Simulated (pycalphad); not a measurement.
Phase fractions of Al-17.1Si-0.48C (at.%)

Computed with pycalphad from the COST 507 light-alloy database (1999), at 1 atm. The data set is of 1999 and partly superseded. Phase fractions are per mole of atoms.

```json
[
 {"T (K)": "1850", "liquid": "0.999", "AL8SIC7": "0.001", "AL4SIC4": "-", "CSI": "-", "diamond (Si)": "-", "fcc": "-"},
 {"T (K)": "1770", "liquid": "(withheld)", "AL8SIC7": "(withheld)", "AL4SIC4": "-", "CSI": "-", "diamond (Si)": "-", "fcc": "-"},
 {"T (K)": "1690", "liquid": "0.991", "AL8SIC7": "0.002", "AL4SIC4": "0.007", "CSI": "-", "diamond (Si)": "-", "fcc": "-"},
 {"T (K)": "1610", "liquid": "0.990", "AL8SIC7": "-", "AL4SIC4": "0.010", "CSI": "-", "diamond (Si)": "-", "fcc": "-"},
 {"T (K)": "1530", "liquid": "0.989", "AL8SIC7": "-", "AL4SIC4": "0.011", "CSI": "-", "diamond (Si)": "-", "fcc": "-"},
 {"T (K)": "1450", "liquid": "0.989", "AL8SIC7": "-", "AL4SIC4": "0.011", "CSI": "-", "diamond (Si)": "-", "fcc": "-"},
 {"T (K)": "1370", "liquid": "0.989", "AL8SIC7": "-", "AL4SIC4": "0.011", "CSI": "-", "diamond (Si)": "-", "fcc": "-"},
 {"T (K)": "1290", "liquid": "0.989", "AL8SIC7": "-", "AL4SIC4": "0.011", "CSI": "-", "diamond (Si)": "-", "fcc": "-"},
 {"T (K)": "1210", "liquid": "0.989", "AL8SIC7": "-", "AL4SIC4": "0.011", "CSI": "-", "diamond (Si)": "-", "fcc": "-"},
 {"T (K)": "1130", "liquid": "0.989", "AL8SIC7": "-", "AL4SIC4": "0.011", "CSI": "-", "diamond (Si)": "-", "fcc": "-"},
 {"T (K)": "1050", "liquid": "0.989", "AL8SIC7": "-", "AL4SIC4": "0.011", "CSI": "-", "diamond (Si)": "-", "fcc": "-"},
 {"T (K)": "970", "liquid": "0.990", "AL8SIC7": "-", "AL4SIC4": "-", "CSI": "0.010", "diamond (Si)": "-", "fcc": "-"},
 {"T (K)": "890", "liquid": "0.964", "AL8SIC7": "-", "AL4SIC4": "-", "CSI": "0.010", "diamond (Si)": "0.026", "fcc": "-"},
 {"T (K)": "810", "liquid": "-", "AL8SIC7": "-", "AL4SIC4": "0.011", "CSI": "-", "diamond (Si)": "0.161", "fcc": "0.828"},
 {"T (K)": "730", "liquid": "-", "AL8SIC7": "-", "AL4SIC4": "0.011", "CSI": "-", "diamond (Si)": "0.166", "fcc": "0.823"},
 {"T (K)": "650", "liquid": "-", "AL8SIC7": "0.011", "AL4SIC4": "-", "CSI": "-", "diamond (Si)": "0.169", "fcc": "0.820"},
 {"T (K)": "570", "liquid": "-", "AL8SIC7": "0.011", "AL4SIC4": "-", "CSI": "-", "diamond (Si)": "0.170", "fcc": "0.819"}
]
```

### Question
Some entries are withheld; supply them.

### Answer

- 1770, liquid: 0.994
- 1770, AL8SIC7: 0.006

Database names, with the compositions (at.%) that they take in these runs: AL8SIC7: Al 50 C 44 Si 6; AL4SIC4: Al 44 C 44 Si 11; CSI: Si 50 C 50.
